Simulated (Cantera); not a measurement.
Cantera with NASA thermochemical tables; ideal gases at 1 bar, condensed phases pure. Values are per mole of reaction as written; species without (g) are pure solids or liquids, kept so even where they would boil at 1 bar.

8 Cr + 3 NO(g) ⇌ Cr2O3 + 3 Cr2N

```json
[
 {"T (K)": "300", "ΔH° (kJ)": "(withheld)", "ΔS° (J/K)": "(withheld)", "ΔG° (kJ)": "(withheld)", "log10 K": "(withheld)"},
 {"T (K)": "525", "ΔH° (kJ)": "-1776.0", "ΔS° (J/K)": "-523.0", "ΔG° (kJ)": "-1501.5", "log10 K": "149.38"},
 {"T (K)": "625", "ΔH° (kJ)": "-1771.7", "ΔS° (J/K)": "-515.5", "ΔG° (kJ)": "-1449.5", "log10 K": "121.14"},
 {"T (K)": "725", "ΔH° (kJ)": "(withheld)", "ΔS° (J/K)": "(withheld)", "ΔG° (kJ)": "(withheld)", "log10 K": "(withheld)"},
 {"T (K)": "825", "ΔH° (kJ)": "(withheld)", "ΔS° (J/K)": "(withheld)", "ΔG° (kJ)": "(withheld)", "log10 K": "(withheld)"},
 {"T (K)": "925", "ΔH° (kJ)": "(withheld)", "ΔS° (J/K)": "(withheld)", "ΔG° (kJ)": "(withheld)", "log10 K": "(withheld)"}
]
```

Task: Fill in the missing entries.

Result: 
- 300, ΔH° (kJ): -1785.4
- 300, ΔS° (J/K): -546.3
- 300, ΔG° (kJ): -1621.5
- 300, log10 K: 282.32
- 725, ΔH° (kJ): -1767.3
- 725, ΔS° (J/K): -508.9
- 725, ΔG° (kJ): -1398.3
- 725, log10 K: 100.75
- 825, ΔH° (kJ): -1762.8
- 825, ΔS° (J/K): -503.1
- 825, ΔG° (kJ): -1347.7
- 825, log10 K: 85.33
- 925, ΔH° (kJ): -1758.3
- 925, ΔS° (J/K): -498.0
- 925, ΔG° (kJ): -1297.7
- 925, log10 K: 73.28
